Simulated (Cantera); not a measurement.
## Equilibrium for silicon oxide and oxynitride deposition: HMDSO + NO

Feed: 1 mol HMDSO, a varied amount of NO, at 8.30 Pa.

These are equilibrium values from Cantera (NASA tables, ideal gas, pure condensed phases), not measurements of a reactor. Candidate condensed phases: C, C6H6, C7H8, C8H18, H2O, Si, SiC, SiO2, Si2N2O, Si3N4; 151 gas species. The feed counts by its element totals alone. Mutual solubility and eutectic melting of coexisting phases are not modelled. The tables hold silica as quartz up to 1696 K and as liquid above; real silica turns to tridymite and cristobalite and melts near 1996 K. Rates play no part.

Problem. Map the stable condensed phases over T = 1025, 1075, 1125, 1175, 1225, 1275, 1325, 1375, 1425, 1475, 1525 K and n(NO) in mol = 2.4, 4.8, 7.2, 9.6, 12, 14, 17, 19, 21, 24, 26.

Solution. 
```
T in K \ n(NO) in mol
         2.4 4.8 7.2 9.6  12  14  17  19  21  24  26
   1525    A   B   C   C   C   C   C   C   C   C   C
   1475    A   B   C   C   C   C   C   C   C   C   C
   1425    A   D   C   C   C   C   C   C   C   C   C
   1375    A   D   E   C   C   C   C   C   C   C   C
   1325    A   D   E   C   C   C   C   C   C   C   C
   1275    A   F   E   C   C   C   C   C   C   C   C
   1225    G   G   E   C   C   C   C   C   C   C   C
   1175    G   G   E   C   C   C   C   C   C   C   C
   1125    G   G   E   C   C   C   C   C   C   C   C
   1075    G   G   E   C   C   C   C   C   C   C   C
   1025    H   H   I   C   C   C   C   C   C   C   C
```
A: C + SiC; B: SiC; C: SiO2; D: SiC + Si2N2O; E: SiO2 + Si2N2O; F: C + SiC + Si2N2O; G: C + Si2N2O; H: C + SiO2 + Si2N2O; I: C + SiO2.
